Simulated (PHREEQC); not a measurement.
PHREEQC input (Pitzer model, pitzer.dat):

```
SOLUTION 1
  temp 90
  units mol/kgw
  pH 7 charge
  S(6) 3.6
  Cl 1.1
  K 1.1
END
```

Output (species under 1e-12 mol/kgw left out):

```
Initial solution 1.

-----------------------------Solution composition------------------------------

	Elements           Molality       Moles

	Cl                1.100e+00   1.100e+00
	K                 1.100e+00   1.100e+00
	S(6)              3.600e+00   3.600e+00

----------------------------Description of solution----------------------------

                                       pH  =  -1.315      Charge balance
                                       pe  =   4.000
    Specific Conductance (µS/cm,  90°C)  = 1496202
                        Density (g/cm³)  =   1.16869
                               Volume (L)  =   1.22795
                        Activity of water  =   0.781
                 Ionic strength (mol/kgw)  =   4.871e+00
                       Mass of water (kg)  =   1.000e+00
                 Total alkalinity (eq/kg)  =  -7.200e+00
                       Temperature (°C)  =  90.00
                  Electrical balance (eq)  =  -3.822e-09
 Percent error, 100*(Cat-|An|)/(Cat+|An|)  =  -0.00
                               Iterations  =  21
                         Gamma iterations  =   6
                      Osmotic coefficient  =   1.44620
                         Density of water  =   0.96531
                                  Total H  = 1.182124e+02
                                  Total O  = 6.990622e+01

----------------------------Distribution of species----------------------------

                                                    MacInnes  MacInnes
                                MacInnes       Log       Log       Log    mole V
   Species          Molality    Activity  Molality  Activity     Gamma  cm³/mol

   H+              3.685e+00   2.064e+01     0.566     1.315     0.748      0.00
   H2O             5.551e+01   7.810e-01     1.744    -0.107     0.000     18.66
Cl            1.100e+00
   Cl-             1.100e+00   6.499e-01     0.041    -0.187    -0.229     19.85
K             1.100e+00
   K+              1.100e+00   6.765e-01     0.041    -0.170    -0.211     12.10
S(6)          3.600e+00
   HSO4-           3.515e+00   2.370e+00     0.546     0.375    -0.171     44.05
   SO4-2           8.532e-02   1.673e-04    -1.069    -3.777    -2.708     24.15

------------------------------Saturation indices-------------------------------

  Phase               SI** log IAP   log K(363 K,   1 atm)

  Arcanite         -2.64     -4.12   -1.47  K2SO4
  H2O(g)           -0.27     -0.11    0.16  H2O
  Misenite         -9.10    -19.90  -10.81  K8H6(SO4)7
  Sylvite          -1.66     -0.36    1.30  KCl

**For a gas, SI = log10(fugacity). Fugacity = pressure * phi / 1 atm.
  For ideal gases, phi = 1.
```

This is a speciation only: nothing precipitates in the calculation. Complexes and solids missing from the database can't appear. In brines, pH and single-ion activities rest on the MacInnes convention. Constants without temperature data keep their 25 °C values here. Rows of some solids may be left out of the saturation table. The pe isn't typed and stays at its default of 4, so the indices of metals, sulfur and redox gases mean little. Solids whose constants lack an enthalpy keep their 25 °C log K in the table.
